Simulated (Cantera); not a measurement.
Cantera with NASA thermochemical tables; ideal gases at 1 bar, condensed phases pure. Values are per mole of reaction as written; species without (g) are pure solids or liquids, kept so even where they would boil at 1 bar.

3 S2(g) + 12 K(g) + 8 O3(g) = 6 K2SO4

```csv
T (K),ΔH° (kJ),ΔS° (J/K),ΔG° (kJ),log10 K,condensed phases
300,-11213.8,-3467.2,-10173.7,1771.36,K2SO4(s)
1723,___,___,___,___,K2SO4(l)
1773,___,___,___,___,K2SO4(l)
1823,-10428.7,-2698.3,-5509.7,157.87,K2SO4(l)
1873,-10412.8,-2689.7,-5375.1,149.90,K2SO4(l)
1923,___,___,___,___,K2SO4(l)
1973,-10382.5,-2673.9,-5106.9,135.20,K2SO4(l)
2023,___,___,___,___,K2SO4(l)
```

Problem. Some entries are withheld; supply them.

Solution. 
- 1723, ΔH° (kJ): -10461.8
- 1723, ΔS° (J/K): -2716.9
- 1723, ΔG° (kJ): -5780.5
- 1723, log10 K: 175.24
- 1773, ΔH° (kJ): -10445.0
- 1773, ΔS° (J/K): -2707.3
- 1773, ΔG° (kJ): -5644.9
- 1773, log10 K: 166.30
- 1923, ΔH° (kJ): -10397.4
- 1923, ΔS° (J/K): -2681.6
- 1923, ΔG° (kJ): -5240.8
- 1923, log10 K: 142.35
- 2023, ΔH° (kJ): -10368.0
- 2023, ΔS° (J/K): -2666.7
- 2023, ΔG° (kJ): -4973.4
- 2023, log10 K: 128.41
